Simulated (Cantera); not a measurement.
Source: NASA polynomial tables (part measured, part estimated), evaluated in Cantera. Values are per mole of reaction as written; species without (g) are pure solids or liquids, kept so even where they would boil at 1 bar. VO: taken at fixed stoichiometry.

2 VO₂(g) = 2 VO + O₂(g)

```json
[
 {"T (K)": "300", "ΔH° (kJ)": "-398.2", "ΔS° (J/K)": "-247.1", "ΔG° (kJ)": "-324.1", "log10 K": "56.43", "condensed phases": "VO(s)"},
 {"T (K)": "1900", "ΔH° (kJ)": "-320.4", "ΔS° (J/K)": "-167.7", "ΔG° (kJ)": "-1.8", "log10 K": "0.05", "condensed phases": "VO(s)"},
 {"T (K)": "1975", "ΔH° (kJ)": "-315.0", "ΔS° (J/K)": "-164.9", "ΔG° (kJ)": "10.7", "log10 K": "-0.28", "condensed phases": "VO(s)"},
 {"T (K)": "2050", "ΔH° (kJ)": "-309.4", "ΔS° (J/K)": "-162.1", "ΔG° (kJ)": "23.0", "log10 K": "-0.58", "condensed phases": "VO(s)"},
 {"T (K)": "2125", "ΔH° (kJ)": "-196.7", "ΔS° (J/K)": "-107.5", "ΔG° (kJ)": "31.8", "log10 K": "-0.78", "condensed phases": "VO(l)"},
 {"T (K)": "2200", "ΔH° (kJ)": "-193.0", "ΔS° (J/K)": "-105.8", "ΔG° (kJ)": "39.8", "log10 K": "-0.94", "condensed phases": "VO(l)"},
 {"T (K)": "2275", "ΔH° (kJ)": "-189.4", "ΔS° (J/K)": "-104.2", "ΔG° (kJ)": "47.6", "log10 K": "-1.09", "condensed phases": "VO(l)"},
 {"T (K)": "2350", "ΔH° (kJ)": "[?]", "ΔS° (J/K)": "[?]", "ΔG° (kJ)": "[?]", "log10 K": "[?]", "condensed phases": "VO(l)"},
 {"T (K)": "2425", "ΔH° (kJ)": "[?]", "ΔS° (J/K)": "[?]", "ΔG° (kJ)": "[?]", "log10 K": "[?]", "condensed phases": "VO(l)"},
 {"T (K)": "2500", "ΔH° (kJ)": "[?]", "ΔS° (J/K)": "[?]", "ΔG° (kJ)": "[?]", "log10 K": "[?]", "condensed phases": "VO(l)"}
]
```

Problem. What belongs in the gaps?

Solution. 
- 2350, ΔH° (kJ): -185.7
- 2350, ΔS° (J/K): -102.6
- 2350, ΔG° (kJ): 55.4
- 2350, log10 K: -1.23
- 2425, ΔH° (kJ): -182.1
- 2425, ΔS° (J/K): -101.1
- 2425, ΔG° (kJ): 63.0
- 2425, log10 K: -1.36
- 2500, ΔH° (kJ): -178.4
- 2500, ΔS° (J/K): -99.6
- 2500, ΔG° (kJ): 70.6
- 2500, log10 K: -1.47
